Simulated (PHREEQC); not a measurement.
Part of a PHREEQC output (ion-association model, phreeqc.dat) (species under 1e-09 mol/kgw left out):

```
Initial solution 1.

-----------------------------Solution composition------------------------------

	Elements           Molality       Moles

	Cl                3.200e-03   3.200e-03
	F                 3.900e-02   3.900e-02
	N(-3)             4.200e-05   4.200e-05
	Na                3.200e-03   3.200e-03

----------------------------Description of solution----------------------------

                                       pH  =   2.285      Charge balance
                                       pe  =   4.000
    Specific Conductance (µS/cm,  20°C)  = 2213
                        Density (g/cm³)  =   0.99871
                               Volume (L)  =   1.00226
                        Activity of water  =   0.999
                 Ionic strength (mol/kgw)  =   8.890e-03
                       Mass of water (kg)  =   1.000e+00
                 Total alkalinity (eq/kg)  =  -3.896e-02
                       Temperature (°C)  =  20.00
                  Electrical balance (eq)  =  -4.519e-15
 Percent error, 100*(Cat-|An|)/(Cat+|An|)  =  -0.00
                               Iterations  =   8
                                  Total H  = 1.110516e+02
                                  Total O  = 5.550622e+01

----------------------------Distribution of species----------------------------

                                               Log       Log       Log    mole V
   Species          Molality    Activity  Molality  Activity     Gamma  cm³/mol

   H+              5.656e-03   5.190e-03    -2.247    -2.285    -0.037      0.00
   H2O             5.551e+01   9.991e-01     1.744    -0.000     0.000     18.05
Cl            3.200e-03
   Cl-             3.200e-03   2.900e-03    -2.495    -2.538    -0.043     17.96
F             3.900e-02
   HF              3.269e-02   3.276e-02    -1.486    -1.485     0.001     12.26
   F-              5.079e-03   4.600e-03    -2.294    -2.337    -0.043     -1.33
   HF2-            6.111e-04   5.545e-04    -3.214    -3.256    -0.042     21.87
   NaF             7.663e-06   7.678e-06    -5.116    -5.115     0.001      7.06
N(-3)         4.200e-05
   NH4+            4.200e-05   3.793e-05    -4.377    -4.421    -0.044     17.84
Na            3.200e-03
   Na+             3.192e-03   2.901e-03    -2.496    -2.538    -0.042     -1.67
   NaF             7.663e-06   7.678e-06    -5.116    -5.115     0.001      7.06

------------------------------Saturation indices-------------------------------

  Phase               SI** log IAP   log K(293 K,   1 atm)

  H2(g)           -12.61    -15.70   -3.09  H2
  H2O(g)           -1.63     -0.00    1.63  H2O
  Halite           -6.64     -5.08    1.57  NaCl
  NH3(g)          -13.44    -11.54    1.90  NH3
  O2(g)           -59.77    -62.63   -2.85  O2

**For a gas, SI = log10(fugacity). Fugacity = pressure * phi / 1 atm.
  For ideal gases, phi = 1.
```

Task: What share of the F does its main species hold, and what mean charge does dissolved F carry?

Result: HF holds 84 % of the F; over all its species the charge per F is -0.15.

Precipitation was switched off in this run. Species that the database lacks are ignored. Rows of some solids may be left out of the saturation table. The pe isn't typed and stays at its default of 4, so the indices of metals, sulfur and redox gases mean little. The printed conductance leaves out ions that have no diffusion coefficient in the database.
